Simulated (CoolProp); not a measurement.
A single-stage vapour-compression cycle with the fluid: evaporating at 267.15 K (dew point), condensing at 291.15 K (bubble point), superheat 8 K, subcooling 5 K, compressor efficiency 0.6, no pressure losses. The same conditions are run with several fluids, on thermodynamics alone (safety and materials aside).

Values from CoolProp's reference Helmholtz-energy equation of state of each fluid (hydrogen sulfide: Lemmon 2006; sulfur dioxide: Gao 2016; CHF3 (R23): Penoncello 2003; R22: Kamei 1995; dimethyl ether: Wu 2011; R141b: Lemmon 2006).

```csv
fluid,cooling COP,pressure ratio,discharge temperature (K),refrigerating effect (kJ/kg),volumetric capacity (kJ/m³)
hydrogen sulfide,5.96,1.96,351.4,442,6250
sulfur dioxide,6.11,2.55,369.3,365,1270
CHF3 (R23),4.88,1.87,320.9,127,11100
R22,6.11,2.11,327.7,193,3240
dimethyl ether,6.26,2.23,323.5,410,1880
R141b,6.38,2.83,322.5,225,247
```
